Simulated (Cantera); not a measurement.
A closed system holds: 1 mol Cu₂O, 1.2 mol CH₄, 2.5 mol H₂, at 700 °C and 0.133 bar.

Equilibrium computed with Cantera from the NASA thermochemical tables; the gas is ideal and each condensed phase is pure. Candidate condensed phases: C, C₆H₆, C₇H₈, C₈H₁₈, Cu, CuO, Cu(OH)₂, Cu₂O, H₂O; 113 gas species. Kinetics and transport are ignored.

Base state: H₂ 0.818, CO 0.157, CH₄ 0.0114, H₂O 0.0106, CO₂ 0.00327 (mole fractions); condensed: C(graphite) + Cu(s).

Problem. What changes in the equilibrium state with this change: 0.088 mol NH₃ added?

Solution. 
```
species            before    after
----------------  -------  -------
H₂                  0.818    0.816
CO                  0.157    0.152
CH₄                0.0114   0.0114
N₂                      0  0.00742
H₂O                0.0106   0.0103
CO₂               0.00327  0.00309
C(graphite), mol    0.214    0.212
Cu(s), mol           2.00     2.00
```
